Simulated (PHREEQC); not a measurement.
Part of a PHREEQC output (ion-association model, wateq4f.dat) (species under 1e-09 mol/kgw left out):

```
Initial solution 1.

-----------------------------Solution composition------------------------------

	Elements           Molality       Moles

	As(5)             1.400e-02   1.400e-02
	Cl                2.830e-02   2.830e-02
	Fe(3)             8.300e-03   8.300e-03
	Na                2.800e-02   2.800e-02

----------------------------Description of solution----------------------------

                                       pH  =   3.501      Charge balance
                                       pe  =   4.000
                        Activity of water  =   0.999
                 Ionic strength (mol/kgw)  =   5.115e-02
                       Mass of water (kg)  =   1.000e+00
                 Total alkalinity (eq/kg)  =  -6.000e-03
                       Temperature (°C)  =  45.00
                  Electrical balance (eq)  =  -2.645e-14
 Percent error, 100*(Cat-|An|)/(Cat+|An|)  =  -0.00
                               Iterations  =  12
                                  Total H  = 1.110534e+02
                                  Total O  = 5.557398e+01

----------------------------Distribution of species----------------------------

                                               Log       Log       Log    mole V
   Species          Molality    Activity  Molality  Activity     Gamma  cm³/mol

   H+              3.716e-04   3.152e-04    -3.430    -3.501    -0.071      0.00
   H2O             5.551e+01   9.987e-01     1.744    -0.001     0.000     18.19
As(5)         1.400e-02
   H2AsO4-         1.320e-02   1.074e-02    -1.880    -1.969    -0.089     (0)
   H3AsO4          7.984e-04   8.079e-04    -3.098    -3.093     0.005     (0)
   HAsO4-2         5.832e-06   2.557e-06    -5.234    -5.592    -0.358     (0)
Cl            2.830e-02
   Cl-             2.824e-02   2.274e-02    -1.549    -1.643    -0.094     (0)
   FeCl+2          5.659e-05   2.538e-05    -4.247    -4.595    -0.348     (0)
   FeCl2+          1.749e-06   1.424e-06    -5.757    -5.847    -0.089     (0)
   FeCl3           3.200e-09   3.238e-09    -8.495    -8.490     0.005     (0)
Fe(3)         8.300e-03
   Fe(OH)2+        3.269e-03   2.687e-03    -2.486    -2.571    -0.085     (0)
   FeOH+2          2.805e-03   1.258e-03    -2.552    -2.900    -0.348     (0)
   Fe2(OH)2+4      5.309e-04   1.964e-05    -3.275    -4.707    -1.432     (0)
   Fe3(OH)4+5      3.378e-04   1.956e-06    -3.471    -5.709    -2.237     (0)
   Fe+3            8.968e-05   2.040e-05    -4.047    -4.690    -0.643     (0)
   FeCl+2          5.659e-05   2.538e-05    -4.247    -4.595    -0.348     (0)
   Fe(OH)3         2.454e-06   2.483e-06    -5.610    -5.605     0.005     (0)
   FeCl2+          1.749e-06   1.424e-06    -5.757    -5.847    -0.089     (0)
   FeCl3           3.200e-09   3.238e-09    -8.495    -8.490     0.005     (0)
Na            2.800e-02
   Na+             2.800e-02   2.285e-02    -1.553    -1.641    -0.088     (0)

------------------------------Saturation indices-------------------------------

  Phase               SI** log IAP   log K(318 K,   1 atm)

  As2O5(cr)       -14.06     -6.18    7.88  As2O5
  Fe(OH)2.7Cl.3     7.31      4.27   -3.04  Fe(OH)2.7Cl0.3
  Fe(OH)3(a)        0.92      5.81    4.89  Fe(OH)3
  Goethite          7.48      5.81   -1.67  FeOOH
  H2(g)           -15.00    -18.23   -3.23  H2
  H2O(g)           -1.03     -0.00    1.03  H2O
  Halite           -4.91     -3.28    1.62  NaCl
  Hematite         17.06     11.63   -5.43  Fe2O3
  Maghemite         5.24     11.63    6.39  Fe2O3
  O2(g)           -46.86    -49.86   -3.01  O2
  Scorodite         2.02    -18.23  -20.25  FeAsO4:2H2O

**For a gas, SI = log10(fugacity). Fugacity = pressure * phi / 1 atm.
  For ideal gases, phi = 1.
```

Question: What share of the As does its main species hold, and what mean charge does dissolved As carry?

Answer: H2AsO4- holds 94 % of the As; over all its species the charge per As is -0.94.

Precipitation was switched off in this run. Saturation is exceeded, for instance for Hematite (slow to form), Goethite (slow to form); the values hold only as long as no solid forms. The database's scorodite may be far more soluble than the real mineral, and it has no iron arsenate complexes; the constant wasn't checked at its source. At this temperature some constants are extrapolated from 25 °C, and those without enthalpy data are left unchanged. Rows of some solids may be left out of the saturation table. The pe isn't typed and stays at its default of 4, so the indices of metals, sulfur and redox gases mean little. Solids whose constants lack an enthalpy keep their 25 °C log K in the table.
